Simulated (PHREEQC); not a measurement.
Part of a PHREEQC output (Pitzer model, pitzer.dat) (species under 1e-09 mol/kgw left out):

```
Initial solution 1.

-----------------------------Solution composition------------------------------

	Elements           Molality       Moles

	C(4)              1.950e-03   1.950e-03
	K                 3.900e-03   3.900e-03

----------------------------Description of solution----------------------------

                                       pH  =  10.845      Charge balance
                                       pe  =   4.000
    Specific Conductance (µS/cm,  18°C)  = 480
                        Density (g/cm³)  =   0.99884
                               Volume (L)  =   1.00144
                        Activity of water  =   1.000
                 Ionic strength (mol/kgw)  =   5.411e-03
                       Mass of water (kg)  =   1.000e+00
                 Total alkalinity (eq/kg)  =   3.900e-03
                       Total CO2 (mol/kg)  =   1.950e-03
                       Temperature (°C)  =  18.00
                  Electrical balance (eq)  =   4.405e-12
 Percent error, 100*(Cat-|An|)/(Cat+|An|)  =   0.00
                               Iterations  =  12
                         Gamma iterations  =   3
                      Osmotic coefficient  =   0.95755
                         Density of water  =   0.99859
                                  Total H  = 1.110133e+02
                                  Total O  = 5.551251e+01

----------------------------Distribution of species----------------------------

                                                    MacInnes  MacInnes
                                MacInnes       Log       Log       Log    mole V
   Species          Molality    Activity  Molality  Activity     Gamma  cm³/mol

   OH-             4.392e-04   4.069e-04    -3.357    -3.391    -0.033     -4.40
   H2O             5.551e+01   9.999e-01     1.744    -0.000     0.000     18.04
C(4)          1.950e-03
   CO3-2           1.511e-03   1.114e-03    -2.821    -2.953    -0.132     -4.47
   HCO3-           4.392e-04   4.061e-04    -3.357    -3.391    -0.034     24.19
   CO2             1.411e-08   1.411e-08    -7.851    -7.850     0.000     34.09
K             3.900e-03
   K+              3.900e-03   3.599e-03    -2.409    -2.444    -0.035      8.79

------------------------------Saturation indices-------------------------------

  Phase               SI** log IAP   log K(291 K,   1 atm)

  CO2(g)           -6.47     -7.85   -1.38  CO2
  H2O(g)           -1.69     -0.00    1.69  H2O
  Kalicinite       -6.30    -16.24   -9.94  KHCO3

**For a gas, SI = log10(fugacity). Fugacity = pressure * phi / 1 atm.
  For ideal gases, phi = 1.
```

Task: What share of the C does its main species hold, and what mean charge does dissolved C carry?

Result: CO3-2 holds 77 % of the C; over all its species the charge per C is -1.77.

No solid was allowed to form. Complexes and solids missing from the database can't appear. Rows of some solids may be left out of the saturation table. The pe isn't typed and stays at its default of 4, so the indices of metals, sulfur and redox gases mean little. Solids whose constants lack an enthalpy keep their 25 °C log K in the table.
